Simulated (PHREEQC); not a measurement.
PHREEQC input (ion-association model, wateq4f.dat):

```
SOLUTION 1
  temp 25
  units mol/kgw
  pH 7 charge
  N(5) 0.008
  Pb 0.004
END
```

Output (species under 1e-10 mol/kgw left out):

```
Initial solution 1.

-----------------------------Solution composition------------------------------

	Elements           Molality       Moles

	N(5)              8.000e-03   8.000e-03
	Pb                4.000e-03   4.000e-03

----------------------------Description of solution----------------------------

                                       pH  =   5.136      Charge balance
                                       pe  =   4.000
                        Activity of water  =   1.000
                 Ionic strength (mol/kgw)  =   1.145e-02
                       Mass of water (kg)  =   1.000e+00
                 Total alkalinity (eq/kg)  =   1.722e-13
                       Temperature (°C)  =  25.00
                  Electrical balance (eq)  =   2.110e-12
 Percent error, 100*(Cat-|An|)/(Cat+|An|)  =   0.00
                               Iterations  =   7
                                  Total H  = 1.110124e+02
                                  Total O  = 5.553022e+01

----------------------------Distribution of species----------------------------

                                               Log       Log       Log    mole V
   Species          Molality    Activity  Molality  Activity     Gamma  cm³/mol

   H+              8.052e-06   7.319e-06    -5.094    -5.136    -0.041      0.00
   OH-             1.529e-09   1.367e-09    -8.815    -8.864    -0.049     (0)
   H2O             5.551e+01   9.998e-01     1.744    -0.000     0.000     18.07
N(5)          8.000e-03
   NO3-            7.727e-03   6.897e-03    -2.112    -2.161    -0.049     (0)
   PbNO3+          2.731e-04   2.448e-04    -3.564    -3.611    -0.048     (0)
Pb            4.000e-03
   Pb+2            3.718e-03   2.400e-03    -2.430    -2.620    -0.190     (0)
   PbNO3+          2.731e-04   2.448e-04    -3.564    -3.611    -0.048     (0)
   PbOH+           7.130e-06   6.391e-06    -5.147    -5.194    -0.048     (0)
   Pb2OH+3         9.196e-07   3.433e-07    -6.036    -6.464    -0.428     (0)
   Pb(OH)2         3.387e-10   3.396e-10    -9.470    -9.469     0.001     (0)

------------------------------Saturation indices-------------------------------

  Phase               SI** log IAP   log K(298 K,   1 atm)

  H2(g)           -18.27    -21.42   -3.15  H2
  H2O(g)           -1.51     -0.00    1.51  H2O
  Litharge         -5.07      7.65   12.72  PbO
  Massicot         -5.26      7.65   12.91  PbO
  Minium          -32.47     41.22   73.69  Pb3O4
  O2(g)           -46.65    -49.54   -2.89  O2
  Pb(OH)2          -0.50      7.65    8.15  Pb(OH)2
  Pb2O(OH)2       -10.90     15.30   26.20  PbO:Pb(OH)2
  Pb2O3           -27.47     33.57   61.04  Pb2O3
  PbMetal         -14.89    -10.62    4.27  Pb
  PbO:0.3H2O       -5.33      7.65   12.98  PbO:0.33H2O
  Plattnerite     -23.38     25.92   49.30  PbO2

**For a gas, SI = log10(fugacity). Fugacity = pressure * phi / 1 atm.
  For ideal gases, phi = 1.
```

Precipitation was switched off in this run. Species that the database lacks are ignored. Rows of some solids may be left out of the saturation table. The pe isn't typed and stays at its default of 4, so the indices of metals, sulfur and redox gases mean little.
